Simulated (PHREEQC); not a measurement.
Part of a PHREEQC output (ion-association model, phreeqc.dat) (species under 1e-09 mol/kgw left out):

```
Initial solution 1.

-----------------------------Solution composition------------------------------

	Elements           Molality       Moles

	Al                3.200e-03   3.200e-03
	C(4)              1.400e-02   1.400e-02
	Mg                6.900e-03   6.900e-03
	Na                1.432e-02   1.432e-02
	S(6)              1.186e-02   1.186e-02

----------------------------Description of solution----------------------------

                                       pH  =   6.235      Charge balance
                                       pe  =   4.000
    Specific Conductance (µS/cm,  20°C)  = 2130
                        Density (g/cm³)  =   1.00034
                               Volume (L)  =   1.00223
                        Activity of water  =   0.999
                 Ionic strength (mol/kgw)  =   3.995e-02
                       Mass of water (kg)  =   1.000e+00
                 Total alkalinity (eq/kg)  =   1.400e-02
                       Total CO2 (mol/kg)  =   1.400e-02
                       Temperature (°C)  =  20.00
                  Electrical balance (eq)  =   5.420e-12
 Percent error, 100*(Cat-|An|)/(Cat+|An|)  =   0.00
                               Iterations  =   7
                                  Total H  = 1.110264e+02
                                  Total O  = 5.559566e+01

----------------------------Distribution of species----------------------------

                                               Log       Log       Log    mole V
   Species          Molality    Activity  Molality  Activity     Gamma  cm³/mol

   H+              6.733e-07   5.816e-07    -6.172    -6.235    -0.064      0.00
   OH-             1.421e-08   1.176e-08    -7.847    -7.930    -0.082     -4.13
   H2O             5.551e+01   9.992e-01     1.744    -0.000     0.000     18.05
Al            3.200e-03
   Al(OH)2+        1.564e-03   1.317e-03    -2.806    -2.880    -0.075     (0)
   Al(OH)4-        8.310e-04   6.943e-04    -3.080    -3.158    -0.078     (0)
   AlOH+2          3.050e-04   1.533e-04    -3.516    -3.814    -0.299    -27.15
   Al(OH)3         2.258e-04   2.279e-04    -3.646    -3.642     0.004     (0)
   AlSO4+          1.997e-04   1.669e-04    -3.700    -3.778    -0.078     (0)
   Al+3            4.663e-05   1.248e-05    -4.331    -4.904    -0.572    -41.14
   Al(SO4)2-       2.786e-05   2.327e-05    -4.555    -4.633    -0.078     (0)
C(4)          1.400e-02
   CO2             7.433e-03   7.502e-03    -2.129    -2.125     0.004     34.19
   HCO3-           6.354e-03   5.350e-03    -2.197    -2.272    -0.075     24.52
   MgHCO3+         1.732e-04   1.440e-04    -3.761    -3.842    -0.080      5.44
   NaHCO3          3.596e-05   3.630e-05    -4.444    -4.440     0.004      1.80
   (CO2)2          8.637e-07   8.717e-07    -6.064    -6.060     0.004     68.37
   MgCO3           7.959e-07   8.033e-07    -6.099    -6.095     0.004    -17.08
   CO3-2           7.708e-07   3.874e-07    -6.113    -6.412    -0.299     -5.10
   NaCO3-          7.834e-08   6.543e-08    -7.106    -7.184    -0.078     -1.21
Mg            6.900e-03
   Mg+2            4.567e-03   2.346e-03    -2.340    -2.630    -0.289    -21.20
   MgSO4           2.159e-03   2.179e-03    -2.666    -2.662     0.004      5.63
   MgHCO3+         1.732e-04   1.440e-04    -3.761    -3.842    -0.080      5.44
   MgCO3           7.959e-07   8.033e-07    -6.099    -6.095     0.004    -17.08
   MgOH+           1.089e-08   9.247e-09    -7.963    -8.034    -0.071     (0)
Na            1.432e-02
   Na+             1.398e-02   1.172e-02    -1.855    -1.931    -0.076     -1.52
   NaSO4-          3.051e-04   2.569e-04    -3.516    -3.590    -0.075     15.33
   NaHCO3          3.596e-05   3.630e-05    -4.444    -4.440     0.004      1.80
   NaCO3-          7.834e-08   6.543e-08    -7.106    -7.184    -0.078     -1.21
S(6)          1.186e-02
   SO4-2           9.140e-03   4.516e-03    -2.039    -2.345    -0.306     14.40
   MgSO4           2.159e-03   2.179e-03    -2.666    -2.662     0.004      5.63
   NaSO4-          3.051e-04   2.569e-04    -3.516    -3.590    -0.075     15.33
   AlSO4+          1.997e-04   1.669e-04    -3.700    -3.778    -0.078     (0)
   Al(SO4)2-       2.786e-05   2.327e-05    -4.555    -4.633    -0.078     (0)
   HSO4-           2.747e-07   2.295e-07    -6.561    -6.639    -0.078     40.06

------------------------------Saturation indices-------------------------------

  Phase               SI** log IAP   log K(293 K,   1 atm)

  Al(OH)3(a)        2.67     13.80   11.13  Al(OH)3
  CO2(g)           -0.72     -2.12   -1.41  CO2
  Gibbsite          5.41     13.80    8.40  Al(OH)3
  H2(g)           -20.51    -23.60   -3.09  H2
  H2O(g)           -1.63     -0.00    1.63  H2O
  O2(g)           -43.97    -46.82   -2.85  O2

**For a gas, SI = log10(fugacity). Fugacity = pressure * phi / 1 atm.
  For ideal gases, phi = 1.
```

Question: What share of the C does its main species hold, and what mean charge does dissolved C carry?

Answer: CO2 holds 53 % of the C; over all its species the charge per C is -0.44.

No solid was allowed to form. The solution is supersaturated, for example in Al(OH)3(a), Gibbsite (slow to form), so a real one may precipitate; this is no full list. Rows of some solids may be left out of the saturation table. The pe isn't typed and stays at its default of 4, so the indices of metals, sulfur and redox gases mean little. The printed conductance leaves out ions that have no diffusion coefficient in the database.
